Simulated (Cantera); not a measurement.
Standard-state values (1 bar) from the NASA 1993 polynomials, evaluated with Cantera. Values are per mole of reaction as written; species without (g) are pure solids or liquids, kept so even where they would boil at 1 bar. VN, VO: taken at fixed stoichiometry.

Task: Between 1973 and 2223 K, where is each reaction favourable under standard conditions?
- 2 NO(g) + 2 V₂O₃ ⇌ 4 VO₂(g) + N₂(g)
- 2 VN + 3 VO₂(g) ⇌ 5 VO + N₂O(g)

Result: 
- 2 NO(g) + 2 V₂O₃ ⇌ 4 VO₂(g) + N₂(g): ΔG° is 239 kJ at 1973 K and 125 kJ at 2223 K; it stays positive (K < 1). ΔH° is 1119 kJ and ΔS° 447 J/K at 2223 K.
- 2 VN + 3 VO₂(g) ⇌ 5 VO + N₂O(g): ΔG° is -193 kJ at 1973 K and -140 kJ at 2223 K; it stays negative (K > 1). ΔH° is -494 kJ and ΔS° -159 J/K at 2223 K.
